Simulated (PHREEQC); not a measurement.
Make-up at 20 °C: 0.0018 mol/kgw HNO3, 4.5e-06 mol/kgw H4SiO4 and 0.0022 mol/kgw CO2. Closed to the air; pH follows from the charge balance.

Equilibrium calculation in PHREEQC: ion-association model, wateq4f.dat.

Problem. Give the saturation index SI = log(IAP/K) of SiO2(a) (SiO2), Chalcedony (SiO2), Quartz (SiO2), before anything precipitates. Which could form?

Solution. SiO2(a) -2.59; Chalcedony -1.74; Quartz -1.29. All of them are undersaturated. (pH 2.76.)

A positive SI says that a solid can form, not how fast.
